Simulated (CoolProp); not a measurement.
A single-stage vapour-compression cycle with the fluid: evaporating at 268.15 K (dew point), condensing at 299.15 K (bubble point), superheat 5 K, subcooling 2 K, compressor efficiency 0.9, no pressure losses. The same conditions are run with several fluids, on thermodynamics alone (safety and materials aside).

Computed with CoolProp (reference Helmholtz-energy equation of state of each fluid (CH3F (R41): Lemmon 2006; R1233zd(E): Akasaka 2022; R1234yf: Lemmon 2022; R365MFC: Lemmon 2016; R245ca: Zhou 2016; R1336mzz(Z): McLinden 2020)).

```csv
fluid,cooling COP,pressure ratio,discharge temperature (K),refrigerating effect (kJ/kg),volumetric capacity (kJ/m³)
CH3F (R41),5.73,[?],331.9,277,9640
R1233zd(E),7.09,3.48,[?],175,398
R1234yf,[?],2.64,303.8,132,1930
R365MFC,7.02,4.14,300.3,174,164
R245ca,7.05,3.91,[?],186,297
R1336mzz(Z),7.00,3.96,301.6,151,214
```

Problem. Complete the blanks.

Solution. 
- CH3F (R41), pressure ratio: 2.20
- R1233zd(E), discharge temperature (K): 308.0
- R1234yf, cooling COP: 6.67
- R245ca, discharge temperature (K): 305.3
